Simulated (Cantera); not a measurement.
A Cantera script and what it prints.

```python
import numpy as np
import cantera as ct

gas_names = """
    H HNO HNO2 HNO3 HO2 H2 H2O H2O2 N NH NH2 NH3 NH2OH NO NO2 NO3 N2 N2H2 N2H4 N2O O OH O2 O3 Si SiH
    SiH2 SiH3 SiH4 SiN SiO SiO2 Si2 Si2N Si3
""".split()
cond_names = """
    H2O(s) H2O(L) Si(cr) Si(L) SiO2(Lqz) SiO2(hqz) SiO2(L) Si2N2O(s) Si3N4(a)
""".split()


# ... load() reads the species with a 1 bar reference pressure and builds the phases ...
atoms = {
    'Si': {'Si': 1},
    'N2O': {'N': 2, 'O': 1},
    'H2': {'H': 2},
}
top_T = {'Si2N2O(s)': 2100, 'Si3N4(a)': 2400}  # K; cautious upper limits of use, not melting points


# ... equilibrate(T, P, feed) seeds the gas with the atoms and calls Mixture.equilibrate('TP', solver="vcs", rtol=1e-11, max_steps=5000) ...
results = []
P = 51  # Pa
for T in [1475, 1500, 1525, 1550, 1575, 1600, 1625, 1650, 1675, 1700, 1725]:
    for m in [0.048, 0.065, 0.088, 0.12, 0.16, 0.22, 0.31, 0.42, 0.57, 0.78, 1.1, 1.4, 2]:
        feed = {'Si': 1, 'N2O': m, 'H2': 71}  # mol
        mix = equilibrate(T, P, feed)
        results.append((T, P, feed, dict(zip(mix.species_names, mix.species_moles))))

for T, P, feed, n in results:
    print(f"{T:7g} {feed['N2O']:10.4g}  " + (" + ".join(c for c in cond_names if n.get(c, 0) > 1e-12) or "gas only"))
```

Output:

```
   1475      0.048  Si(cr)
   1475      0.065  Si(cr)
   1475      0.088  Si(cr)
   1475       0.12  Si(cr)
   1475       0.16  Si(cr)
   1475       0.22  Si(cr)
   1475       0.31  Si(cr)
   1475       0.42  Si(cr)
   1475       0.57  Si(cr) + Si2N2O(s)
   1475       0.78  Si2N2O(s)
   1475        1.1  SiO2(hqz)
   1475        1.4  SiO2(hqz)
   1475          2  SiO2(hqz)
   1500      0.048  Si(cr)
   1500      0.065  Si(cr)
   1500      0.088  Si(cr)
   1500       0.12  Si(cr)
   1500       0.16  Si(cr)
   1500       0.22  Si(cr)
   1500       0.31  Si(cr)
   1500       0.42  Si(cr)
   1500       0.57  Si(cr)
   1500       0.78  Si(cr)
   1500        1.1  SiO2(hqz)
   1500        1.4  SiO2(hqz)
   1500          2  SiO2(hqz)
   1525      0.048  Si(cr)
   1525      0.065  Si(cr)
   1525      0.088  Si(cr)
   1525       0.12  Si(cr)
   1525       0.16  Si(cr)
   1525       0.22  Si(cr)
   1525       0.31  Si(cr)
   1525       0.42  Si(cr)
   1525       0.57  Si(cr)
   1525       0.78  Si(cr)
   1525        1.1  SiO2(hqz)
   1525        1.4  SiO2(hqz)
   1525          2  SiO2(hqz)
   1550      0.048  Si(cr)
   1550      0.065  Si(cr)
   1550      0.088  Si(cr)
   1550       0.12  Si(cr)
   1550       0.16  Si(cr)
   1550       0.22  Si(cr)
   1550       0.31  Si(cr)
   1550       0.42  Si(cr)
   1550       0.57  Si(cr)
   1550       0.78  Si(cr)
   1550        1.1  SiO2(hqz)
   1550        1.4  SiO2(hqz)
   1550          2  SiO2(hqz)
   1575      0.048  Si(cr)
   1575      0.065  Si(cr)
   1575      0.088  Si(cr)
   1575       0.12  Si(cr)
   1575       0.16  Si(cr)
   1575       0.22  Si(cr)
   1575       0.31  Si(cr)
   1575       0.42  Si(cr)
   1575       0.57  Si(cr)
   1575       0.78  Si(cr)
   1575        1.1  gas only
   1575        1.4  SiO2(hqz)
   1575          2  SiO2(hqz)
   1600      0.048  Si(cr)
   1600      0.065  Si(cr)
   1600      0.088  Si(cr)
   1600       0.12  Si(cr)
   1600       0.16  Si(cr)
   1600       0.22  Si(cr)
   1600       0.31  Si(cr)
   1600       0.42  Si(cr)
   1600       0.57  Si(cr)
   1600       0.78  Si(cr)
   1600        1.1  gas only
   1600        1.4  SiO2(hqz)
   1600          2  SiO2(hqz)
   1625      0.048  Si(cr)
   1625      0.065  Si(cr)
   1625      0.088  Si(cr)
   1625       0.12  Si(cr)
   1625       0.16  Si(cr)
   1625       0.22  Si(cr)
   1625       0.31  Si(cr)
   1625       0.42  Si(cr)
   1625       0.57  Si(cr)
   1625       0.78  Si(cr)
   1625        1.1  gas only
   1625        1.4  gas only
   1625          2  SiO2(hqz)
   1650      0.048  Si(cr)
   1650      0.065  Si(cr)
   1650      0.088  Si(cr)
   1650       0.12  Si(cr)
   1650       0.16  Si(cr)
   1650       0.22  Si(cr)
   1650       0.31  Si(cr)
   1650       0.42  Si(cr)
   1650       0.57  Si(cr)
   1650       0.78  Si(cr)
   1650        1.1  gas only
   1650        1.4  gas only
   1650          2  SiO2(hqz)
   1675      0.048  Si(cr)
   1675      0.065  Si(cr)
   1675      0.088  Si(cr)
   1675       0.12  Si(cr)
   1675       0.16  Si(cr)
   1675       0.22  Si(cr)
   1675       0.31  Si(cr)
   1675       0.42  Si(cr)
   1675       0.57  Si(cr)
   1675       0.78  Si(cr)
   1675        1.1  gas only
   1675        1.4  gas only
   1675          2  gas only
   1700      0.048  Si(L)
   1700      0.065  Si(L)
   1700      0.088  Si(L)
   1700       0.12  Si(L)
   1700       0.16  Si(L)
   1700       0.22  Si(L)
   1700       0.31  Si(L)
   1700       0.42  Si(L)
   1700       0.57  Si(L)
   1700       0.78  Si(L)
   1700        1.1  gas only
   1700        1.4  gas only
   1700          2  gas only
   1725      0.048  Si(L)
   1725      0.065  Si(L)
   1725      0.088  Si(L)
   1725       0.12  Si(L)
   1725       0.16  Si(L)
   1725       0.22  Si(L)
   1725       0.31  Si(L)
   1725       0.42  Si(L)
   1725       0.57  Si(L)
   1725       0.78  Si(L)
   1725        1.1  gas only
   1725        1.4  gas only
   1725          2  gas only
```

Cantera equilibrium calculation (NASA polynomials, part measured and part estimated; ideal gas, pure solids and liquids). Mutual solubility and eutectic melting of coexisting phases are not modelled. The tables hold silica as quartz up to 1696 K and as liquid above; real silica turns to tridymite and cristobalite and melts near 1996 K.
